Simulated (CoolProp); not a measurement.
A single-stage vapour-compression cycle with the fluid: evaporating at 252.15 K (dew point), condensing at 276.15 K (bubble point), superheat 10 K, subcooling 8 K, compressor efficiency 0.9, no pressure losses. The same conditions are run with several fluids, on thermodynamics alone (safety and materials aside).

The numbers come from the reference Helmholtz-energy equation of state of each fluid (R1132(E): Akasaka 2024; ethane: Bücker 2006; R404A: Lemmon 2003; vinyl chloride: Thol 2022; R227EA: Lemmon 2016; R1234yf: Lemmon 2022) in CoolProp. Blends and air are pseudo-pure fits.

Task: Rank R1132(E), ethane, R404A, vinyl chloride, R227EA, R1234yf by cooling COP, highest first.

Result: R227EA (9.13), R1234yf (9.07), vinyl chloride (8.93), R1132(E) (8.78), R404A (8.67), ethane (8.03)

| fluid | pressure ratio | discharge temperature (K) | refrigerating effect (kJ/kg) | volumetric capacity (kJ/m³) |
|---|---|---|---|---|
| R1132(E) | 2.24 | 300.7 | 259 | 3290 |
| ethane | 1.86 | 299.0 | 338 | 7860 |
| R404A | 2.32 | 292.1 | 170 | 2400 |
| vinyl chloride | 2.58 | 310.5 | 345 | 758 |
| R227EA | 2.65 | 282.9 | 124 | 827 |
| R1234yf | 2.41 | 287.5 | 164 | 1310 |
